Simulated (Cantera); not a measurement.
A closed system holds: 1 mol CH3SiH3, a varied amount of HCl, 1.1 mol H2, equilibrated at 218 Torr.

These are equilibrium values from Cantera (NASA tables, ideal gas, pure condensed phases), not measurements of a reactor. Candidate condensed phases: C, C6H6, C7H8, C8H18, Si, SiC; 109 gas species. The feed counts by its element totals alone. The tables' values for SiCl3 are old estimates. Kinetics and transport are ignored.

Question: What condenses at these points (T in °C, n(HCl) in mol): (902, 0.48); (1202, 3.7); (1802, 0.39); (1652, 0.39); (1052, 1.1)?

Answer: 
| T (°C) | n(HCl) in mol | condensed phases | Si condensed (%) |
|---|---|---|---|
| 902 | 0.48 | SiC | 98.7 |
| 1202 | 3.7 | C + SiC | 80.3 |
| 1802 | 0.39 | SiC | 99.3 |
| 1652 | 0.39 | SiC | 99.6 |
| 1052 | 1.1 | C + SiC | 97.8 |
